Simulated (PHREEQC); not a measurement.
PHREEQC input (Pitzer model, pitzer.dat):

```
SOLUTION 1
  temp 25
  units mol/kgw
  pH 7 charge
  C(4) 0.532
  Na 1.042
END
```

Output:

```
Initial solution 1.

-----------------------------Solution composition------------------------------

	Elements           Molality       Moles

	C(4)              5.320e-01   5.320e-01
	Na                1.042e+00   1.042e+00

----------------------------Description of solution----------------------------

                                       pH  =  10.965      Charge balance
                                       pe  =   4.000
    Specific Conductance (µS/cm,  25°C)  = 54173
                        Density (g/cm³)  =   1.05125
                               Volume (L)  =   1.00445
                        Activity of water  =   0.980
                 Ionic strength (mol/kgw)  =   1.551e+00
                       Mass of water (kg)  =   1.000e+00
                 Total alkalinity (eq/kg)  =   1.042e+00
                       Total CO2 (mol/kg)  =   5.320e-01
                       Temperature (°C)  =  25.00
                  Electrical balance (eq)  =  -1.566e-09
 Percent error, 100*(Cat-|An|)/(Cat+|An|)  =  -0.00
                               Iterations  =  17
                         Gamma iterations  =   4
                      Osmotic coefficient  =   0.71995
                         Density of water  =   0.99704
                                  Total H  = 1.110372e+02
                                  Total O  = 5.710361e+01

----------------------------Distribution of species----------------------------

                                                    MacInnes  MacInnes
                                MacInnes       Log       Log       Log    mole V
   Species          Molality    Activity  Molality  Activity     Gamma  cm³/mol

   OH-             1.392e-03   9.158e-04    -2.856    -3.038    -0.182     -1.27
   H+              2.797e-11   1.083e-11   -10.553   -10.965    -0.412      0.00
   H2O             5.551e+01   9.798e-01     1.744    -0.009     0.000     18.07
C(4)          5.320e-01
   CO3-2           5.086e-01   4.716e-02    -0.294    -1.326    -1.033      1.70
   HCO3-           2.339e-02   1.115e-02    -1.631    -1.953    -0.322     28.46
   CO2             2.267e-07   2.706e-07    -6.645    -6.568     0.077     34.43
Na            1.042e+00
   Na+             1.042e+00   5.414e-01     0.018    -0.266    -0.284     -0.04

------------------------------Saturation indices-------------------------------

  Phase               SI** log IAP   log K(298 K,   1 atm)

  CO2(g)           -5.10     -6.57   -1.47  CO2
  H2O(g)           -1.51     -0.01    1.50  H2O
  Nahcolite        -1.82    -12.56  -10.74  NaHCO3
  Natron           -1.12     -1.95   -0.82  Na2CO3:10H2O
  Trona            -3.05    -14.44  -11.38  Na3H(CO3)2:2H2O

**For a gas, SI = log10(fugacity). Fugacity = pressure * phi / 1 atm.
  For ideal gases, phi = 1.
```

No solid was allowed to form. In brines, pH and single-ion activities rest on the MacInnes convention. Rows of some solids may be left out of the saturation table. The pe isn't typed and stays at its default of 4, so the indices of metals, sulfur and redox gases mean little.
